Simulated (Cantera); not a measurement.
A freely propagating, adiabatic, planar premixed flame of C2H4 : O2 : N2 = 1 : 2.5 : 9.4 (molar parts), equivalence ratio 1.2, unburnt at 698 K and 4.30 bar; mixture-averaged transport, grid criteria slope 0.08 and curve 0.16, no radiation.

Detailed kinetics in Cantera: GRI-Mech 3.0 (53 species, 325 reactions). GRI-Mech 3.0 was tuned for natural gas; its chemistry of ethylene as a main component is partial and can be far from experiment. Burning velocities carry a grid error of a few per cent, more on coarse grids.

### Question
What does this change do: inlet temperature 698 to 648 K?

### Answer
```csv
quantity,before,after
laminar burning velocity,301 cm/s,260 cm/s
thermal thickness,0.0555 mm,0.0562 mm
peak x(CH2CO),0.00459,0.00440
```

### Question
What does this change do: 0.65 parts H2 added?

### Answer
| quantity | before | after |
|---|---|---|
| laminar burning velocity | 301 cm/s | 334 cm/s |
| thermal thickness | 0.0555 mm | 0.0534 mm |
| peak x(CH2CO) | 0.00459 | 0.00417 |

### Question
What does this change do: N2 9.4 to 7.2 parts?

### Answer
```
quantity                     before      after
------------------------  ---------  ---------
laminar burning velocity   301 cm/s   401 cm/s
thermal thickness         0.0555 mm  0.0452 mm
peak x(CH2CO)               0.00459    0.00593
```
